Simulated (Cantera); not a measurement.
## Ignition delay

Mixture: C2H4 : O2 : N2 = 1 : 1.67 : 9.83 (molar parts), equivalence ratio 1.8, at 5.00 bar, adiabatic and at constant volume. Ignition delay is the time to a rise of 400 K.

Detailed kinetics in Cantera: GRI-Mech 3.0 (53 species, 325 reactions). GRI-Mech 3.0 was tuned for natural gas; its chemistry of ethylene as a main component is partial and can be far from experiment.

```json
[
 {"T0 (K)": "1100", "delay (ms)": "15.6"},
 {"T0 (K)": "1200", "delay (ms)": "0.946"},
 {"T0 (K)": "1300", "delay (ms)": "0.0870"},
 {"T0 (K)": "1400", "delay (ms)": "0.0187"},
 {"T0 (K)": "1500", "delay (ms)": "0.00870"},
 {"T0 (K)": "1600", "delay (ms)": "0.00533"},
 {"T0 (K)": "1700", "delay (ms)": "0.00371"},
 {"T0 (K)": "1800", "delay (ms)": "0.00276"},
 {"T0 (K)": "1900", "delay (ms)": "0.00215"}
]
```

The apparent activation energy between 1700 and 1900 K is 73 kJ/mol.
